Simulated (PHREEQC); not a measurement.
PHREEQC input (ion-association model, phreeqc.dat):

```
SOLUTION 1
  temp 52
  units mol/kgw
  pH 7 charge
  S(6) 0.104
  Cu(2) 0.014
  Cl 0.011
  K 0.011
END
```

Output:

```
Initial solution 1.

-----------------------------Solution composition------------------------------

	Elements           Molality       Moles

	Cl                1.100e-02   1.100e-02
	Cu(2)             1.400e-02   1.400e-02
	K                 1.100e-02   1.100e-02
	S(6)              1.040e-01   1.040e-01

----------------------------Description of solution----------------------------

                                       pH  =   1.119      Charge balance
                                       pe  =   4.000
    Specific Conductance (µS/cm,  52°C)  = 56273
                        Density (g/cm³)  =   0.99498
                               Volume (L)  =   1.01698
                        Activity of water  =   0.996
                 Ionic strength (mol/kgw)  =   1.505e-01
                       Mass of water (kg)  =   1.000e+00
                 Total alkalinity (eq/kg)  =  -1.800e-01
                       Temperature (°C)  =  52.00
                  Electrical balance (eq)  =   8.625e-13
 Percent error, 100*(Cat-|An|)/(Cat+|An|)  =   0.00
                               Iterations  =   8
                                  Total H  = 1.111924e+02
                                  Total O  = 5.592222e+01

----------------------------Distribution of species----------------------------

                                               Log       Log       Log    mole V
   Species          Molality    Activity  Molality  Activity     Gamma  cm³/mol

   H+              9.482e-02   7.596e-02    -1.023    -1.119    -0.096      0.00
   OH-             1.124e-12   8.076e-13   -11.949   -12.093    -0.143     -3.22
   H2O             5.551e+01   9.961e-01     1.744    -0.002     0.000     18.25
Cl            1.100e-02
   Cl-             1.067e-02   7.743e-03    -1.972    -2.111    -0.139     18.62
   CuCl+           3.281e-04   2.391e-04    -3.484    -3.621    -0.137     -3.84
   CuCl2           1.255e-06   1.300e-06    -5.901    -5.886     0.015     53.56
   CuCl3-          7.596e-11   5.537e-11   -10.119   -10.257    -0.137     (0)
   CuCl4-2         1.222e-14   3.812e-15   -13.913   -14.419    -0.506     (0)
Cu(2)         1.400e-02
   Cu+2            1.006e-02   3.414e-03    -1.998    -2.467    -0.469    -26.20
   CuSO4           3.614e-03   3.741e-03    -2.442    -2.427     0.015     15.51
   CuCl+           3.281e-04   2.391e-04    -3.484    -3.621    -0.137     -3.84
   CuCl2           1.255e-06   1.300e-06    -5.901    -5.886     0.015     53.56
   CuOH+           6.141e-10   4.476e-10    -9.212    -9.349    -0.137     (0)
   CuCl3-          7.596e-11   5.537e-11   -10.119   -10.257    -0.137     (0)
   Cu2(OH)2+2      3.263e-12   1.024e-12   -11.486   -11.990    -0.503     (0)
   CuCl4-2         1.222e-14   3.812e-15   -13.913   -14.419    -0.506     (0)
   Cu(OH)2         1.185e-14   1.226e-14   -13.926   -13.911     0.015     (0)
   Cu(OH)3-        1.295e-26   9.690e-27   -25.888   -26.014    -0.126     (0)
   Cu(OH)4-2       8.077e-38   2.535e-38   -37.093   -37.596    -0.503     (0)
H(0)          6.167e-14
   H2              3.084e-14   3.192e-14   -13.511   -13.496     0.015     28.59
K             1.100e-02
   K+              1.051e-02   7.592e-03    -1.979    -2.120    -0.141      9.95
   KSO4-           4.930e-04   3.717e-04    -3.307    -3.430    -0.123     34.76
O(0)          0.000e+00
   O2              0.000e+00   0.000e+00   -57.417   -57.402     0.015     32.02
S(6)          1.040e-01
   HSO4-           8.518e-02   6.376e-02    -1.070    -1.195    -0.126     41.71
   SO4-2           1.471e-02   4.524e-03    -1.832    -2.344    -0.512     17.81
   CuSO4           3.614e-03   3.741e-03    -2.442    -2.427     0.015     15.51
   KSO4-           4.930e-04   3.717e-04    -3.307    -3.430    -0.123     34.76

------------------------------Saturation indices-------------------------------

  Phase               SI** log IAP   log K(325 K,   1 atm)

  H2(g)           -10.36    -13.50   -3.14  H2
  H2O(g)           -0.87     -0.00    0.87  H2O
  O2(g)           -54.36    -57.40   -3.04  O2
  Sylvite          -5.25     -4.23    1.02  KCl

**For a gas, SI = log10(fugacity). Fugacity = pressure * phi / 1 atm.
  For ideal gases, phi = 1.
```

No solid was allowed to form. Away from 25 °C the constants follow the database's enthalpies or fits; those with neither stay at their 25 °C values. Rows of some solids may be left out of the saturation table. The pe isn't typed and stays at its default of 4, so the indices of metals, sulfur and redox gases mean little. Solids whose constants lack an enthalpy keep their 25 °C log K in the table.
